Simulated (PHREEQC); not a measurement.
PHREEQC input (ion-association model, phreeqc.dat):

```
SOLUTION 1
  temp 20
  units mol/kgw
  pH 7 charge
  F 0.04857
  N(-3) 0.00057
  S(6) 0.25
END
```

Output (species under 1e-10 mol/kgw left out):

```
Initial solution 1.

-----------------------------Solution composition------------------------------

	Elements           Molality       Moles

	F                 4.857e-02   4.857e-02
	N(-3)             5.700e-04   5.700e-04
	S(6)              2.500e-01   2.500e-01

----------------------------Description of solution----------------------------

                                       pH  =   0.655      Charge balance
                                       pe  =   4.000
    Specific Conductance (µS/cm,  20°C)  = 76285
                        Density (g/cm³)  =   1.01367
                               Volume (L)  =   1.01167
                        Activity of water  =   0.990
                 Ionic strength (mol/kgw)  =   3.166e-01
                       Mass of water (kg)  =   1.000e+00
                 Total alkalinity (eq/kg)  =  -5.480e-01
                       Temperature (°C)  =  20.00
                  Electrical balance (eq)  =   1.041e-10
 Percent error, 100*(Cat-|An|)/(Cat+|An|)  =   0.00
                               Iterations  =  10
                                  Total H  = 1.115627e+02
                                  Total O  = 5.650622e+01

----------------------------Distribution of species----------------------------

                                               Log       Log       Log    mole V
   Species          Molality    Activity  Molality  Activity     Gamma  cm³/mol

   H+              2.830e-01   2.212e-01    -0.548    -0.655    -0.107      0.00
   H2O             5.551e+01   9.901e-01     1.744    -0.004     0.000     18.05
F             4.857e-02
   HF              4.823e-02   5.187e-02    -1.317    -1.285     0.032     12.26
   F-              2.546e-04   1.710e-04    -3.594    -3.767    -0.173     -0.91
   HF2-            4.443e-05   3.263e-05    -4.352    -4.486    -0.134     22.29
N(-3)         5.700e-04
   NH4+            5.218e-04   3.332e-04    -3.282    -3.477    -0.195     18.14
   NH4SO4-         4.816e-05   3.537e-05    -4.317    -4.451    -0.134     37.46
S(6)          2.500e-01
   HSO4-           2.168e-01   1.592e-01    -0.664    -0.798    -0.134     40.36
   SO4-2           3.318e-02   8.239e-03    -1.479    -2.084    -0.605     15.71
   NH4SO4-         4.816e-05   3.537e-05    -4.317    -4.451    -0.134     37.46

------------------------------Saturation indices-------------------------------

  Phase               SI** log IAP   log K(293 K,   1 atm)

  H2(g)            -9.35    -12.44   -3.09  H2
  H2O(g)           -1.64     -0.00    1.63  H2O
  NH3(g)          -14.12    -12.22    1.90  NH3
  O2(g)           -66.30    -69.15   -2.85  O2

**For a gas, SI = log10(fugacity). Fugacity = pressure * phi / 1 atm.
  For ideal gases, phi = 1.
```

Precipitation was switched off in this run. Rows of some solids may be left out of the saturation table. The pe isn't typed and stays at its default of 4, so the indices of metals, sulfur and redox gases mean little.
